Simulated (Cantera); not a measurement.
## Equilibrium for silicon etching in halogen gases: Si + HBr

Input: 1 mol Si, 5.4 mol HBr, at 0.548 Torr.

Method: chemical equilibrium by Gibbs-energy minimisation in Cantera with the NASA 1993 tables (ideal gas, pure condensed phases). Candidate condensed phases: Br₂, Si; 19 gas species. The tables' values for SiBr₃, SiBr are old estimates; treat these amounts as uncertain. The numbers say what is thermodynamically allowed, not how fast it happens.

From 498 K to 1548 K nothing is condensed. The main Si-bearing gas is SiBr₄ at 498 K and SiBr₂ at 1548 K.

| T (K) | log p HBr | log p H₂ | log p SiBr₄ | log p SiBr₂ | log p Br | log p SiBr₃ |
|---|---|---|---|---|---|---|
| 498 | -3.63 | -3.48 | -3.78 | <-15 | <-15 | -15.01 |
| 648 | -3.63 | -3.48 | -3.78 | -13.53 | -11.60 | -10.76 |
| 798 | -3.63 | -3.48 | -3.78 | -9.24 | -9.31 | -8.13 |
| 948 | -3.63 | -3.48 | -3.78 | -6.35 | -7.74 | -6.35 |
| 1098 | -3.55 | -3.54 | -3.90 | -4.58 | -6.49 | -5.29 |
| 1248 | -3.40 | -3.73 | -4.42 | -4.02 | -5.37 | -5.08 |
| 1398 | -3.38 | -3.82 | -5.41 | -3.90 | -4.61 | -5.37 |
| 1548 | -3.44 | -3.78 | -6.55 | -3.90 | -4.14 | -5.83 |
log p: log10 of the partial pressure in bar; nothing condenses.
